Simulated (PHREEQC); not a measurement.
Part of a PHREEQC output (ion-association model, phreeqc.dat) (species under 1e-09 mol/kgw left out):

```
Initial solution 1.

-----------------------------Solution composition------------------------------

	Elements           Molality       Moles

	S(6)              1.960e-04   1.960e-04
	Zn                1.800e-04   1.800e-04

----------------------------Description of solution----------------------------

                                       pH  =   4.519      Charge balance
                                       pe  =   4.000
    Specific Conductance (µS/cm,  47°C)  = 88
                        Density (g/cm³)  =   0.98939
                               Volume (L)  =   1.01076
                        Activity of water  =   1.000
                 Ionic strength (mol/kgw)  =   7.385e-04
                       Mass of water (kg)  =   1.000e+00
                 Total alkalinity (eq/kg)  =  -3.200e-05
                       Temperature (°C)  =  47.00
                  Electrical balance (eq)  =   6.449e-18
 Percent error, 100*(Cat-|An|)/(Cat+|An|)  =   0.00
                               Iterations  =   9
                                  Total H  = 1.110125e+02
                                  Total O  = 5.550700e+01

----------------------------Distribution of species----------------------------

                                               Log       Log       Log    mole V
   Species          Molality    Activity  Molality  Activity     Gamma  cm³/mol

   H+              3.118e-05   3.024e-05    -4.506    -4.519    -0.013      0.00
   OH-             1.559e-09   1.510e-09    -8.807    -8.821    -0.014     -3.78
   H2O             5.551e+01   1.000e+00     1.744    -0.000     0.000     18.21
S(6)          1.960e-04
   SO4-2           1.882e-04   1.657e-04    -3.725    -3.781    -0.055     15.99
   ZnSO4           6.929e-06   6.930e-06    -5.159    -5.159     0.000     19.04
   HSO4-           8.452e-07   8.185e-07    -6.073    -6.087    -0.014     41.20
   Zn(SO4)2-2      9.064e-09   7.972e-09    -8.043    -8.098    -0.056      0.92
Zn            1.800e-04
   Zn+2            1.730e-04   1.524e-04    -3.762    -3.817    -0.055    -26.74
   ZnSO4           6.929e-06   6.930e-06    -5.159    -5.159     0.000     19.04
   ZnOH+           2.699e-08   2.614e-08    -7.569    -7.583    -0.014     (0)
   Zn(SO4)2-2      9.064e-09   7.972e-09    -8.043    -8.098    -0.056      0.92

------------------------------Saturation indices-------------------------------

  Phase               SI** log IAP   log K(320 K,   1 atm)

  H2(g)           -17.14    -20.28   -3.13  H2
  H2O(g)           -0.98     -0.00    0.98  H2O
  O2(g)           -42.20    -45.21   -3.02  O2
  Zn(OH)2(e)       -6.28      5.22   11.50  Zn(OH)2

**For a gas, SI = log10(fugacity). Fugacity = pressure * phi / 1 atm.
  For ideal gases, phi = 1.
```

What share of the S does its main species hold, and what mean charge does dissolved S carry?

SO4-2 holds 96 % of the S; over all its species the charge per S is -1.92.

This is a speciation only: nothing precipitates in the calculation. At this temperature some constants are extrapolated from 25 °C, and those without enthalpy data are left unchanged. Rows of some solids may be left out of the saturation table. The pe isn't typed and stays at its default of 4, so the indices of metals, sulfur and redox gases mean little. Solids whose constants lack an enthalpy keep their 25 °C log K in the table.
